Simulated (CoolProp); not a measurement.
The fluid at 319.46 K and 0.0163 MPa flows at 0.32 m/s in a round tube of 25 mm bore and 45 µm roughness, fully developed (64/Re and Nu = 3.66 if laminar; Colebrook and Gnielinski if turbulent). The same conditions are run with several fluids, on thermodynamics alone (safety and materials aside).

Computed with CoolProp (reference Helmholtz-energy equation of state of each fluid (ethanol: Schroeder 2014; R236FA: Pan 2012; isobutane: Bücker 2006; R143a: Lemmon and Jacobsen 2000; R1234ze(E): Thol 2016)).

**Question.** Rank ethanol, R236FA, isobutane, R143a, R1234ze(E) by Reynolds number, highest first.

**Answer.** R236FA (634), R1234ze(E) (424), isobutane (357), R143a (348), ethanol (242)

```json
[
 {"fluid": "ethanol", "Darcy friction factor": "0.265", "pressure drop (Pa/m)": "0.154", "heat-transfer coefficient (W/(m² K))": "2.53", "mass flow (kg/h)": "0.161"},
 {"fluid": "R236FA", "Darcy friction factor": "0.101", "pressure drop (Pa/m)": "0.194", "heat-transfer coefficient (W/(m² K))": "2.09", "mass flow (kg/h)": "0.530"},
 {"fluid": "isobutane", "Darcy friction factor": "0.179", "pressure drop (Pa/m)": "0.132", "heat-transfer coefficient (W/(m² K))": "2.81", "mass flow (kg/h)": "0.202"},
 {"fluid": "R143a", "Darcy friction factor": "0.184", "pressure drop (Pa/m)": "0.195", "heat-transfer coefficient (W/(m² K))": "2.47", "mass flow (kg/h)": "0.292"},
 {"fluid": "R1234ze(E)", "Darcy friction factor": "0.151", "pressure drop (Pa/m)": "0.217", "heat-transfer coefficient (W/(m² K))": "2.28", "mass flow (kg/h)": "0.397"}
]
```

Transport values come from each fluid's own correlations; those of R236FA, R143a, R1234ze(E) are estimates that may be off by 10 % or more.
